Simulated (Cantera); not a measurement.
# Roasting and sulfation: FeS2 + SO2 + N2

A closed system holds: 1 mol FeS2, a varied amount of SO2, 1.7 mol N2, equilibrated at 0.0133 bar.

Equilibrium computed with Cantera from the NASA thermochemical tables; the gas is ideal and each condensed phase is pure. Candidate condensed phases: Fe, FeO, FeS, FeSO4, FeS2, Fe2O3, Fe2(SO4)3, Fe3O4, S; 19 gas species. Metal and sulfide melt together well below either melting point, which pure phases cannot show. Mutual solubility and eutectic melting of coexisting phases are not modelled. The tables' stoichiometric FeO is somewhat more stable than real wüstite, so its field is too wide. FeO, FeS: taken at fixed stoichiometry. The numbers say what is thermodynamically allowed, not how fast it happens.

Stable condensed phases:

```
T in °C \ n(SO2) in mol
         0.17 0.24  0.3 0.37 0.44 0.51 0.58 0.64 0.71 0.78
   1275     A    A    A    A    A    B    B    B    B    B
   1200     A    A    A    A    A    A    A    B    B    B
   1125     A    A    A    A    A    A    A    A    A    A
   1050     A    A    A    A    A    A    A    A    A    A
    975     A    A    A    A    A    A    A    A    A    A
    900     A    A    A    A    A    A    A    A    A    A
    825     A    A    A    A    A    A    A    A    A    A
    750     A    A    A    A    A    A    A    A    A    A
    675     A    A    A    A    A    A    A    A    A    A
    600     A    A    A    A    A    A    A    A    A    A
    525     C    C    C    C    C    C    C    C    D    D
```

A: FeS; B: FeO + FeS; C: FeS + FeS2; D: FeS2 + Fe3O4.
